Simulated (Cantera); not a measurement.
Standard-state values (1 bar) from the NASA 1993 polynomials, evaluated with Cantera. Values are per mole of reaction as written; species without (g) are pure solids or liquids, kept so even where they would boil at 1 bar.

### Question
Between 300 and 1923 K, where is each reaction favourable under standard conditions?
- 3 C + 3 CH2Cl2(g) = 2 CHCl3(g) + 2 C2H2(g)
- 4 H(g) + C2H4(g) = 2 CH4(g)

### Answer
- 3 C + 3 CH2Cl2(g) = 2 CHCl3(g) + 2 C2H2(g): ΔG° is 487 kJ at 300 K and 181 kJ at 1923 K; it stays positive (K < 1). ΔH° is 546 kJ and ΔS° 190 J/K at 1923 K.
- 4 H(g) + C2H4(g) = 2 CH4(g): ΔG° is -982 kJ at 300 K and -400 kJ at 1923 K; it stays negative (K > 1). ΔH° is -1119 kJ and ΔS° -374 J/K at 1923 K.
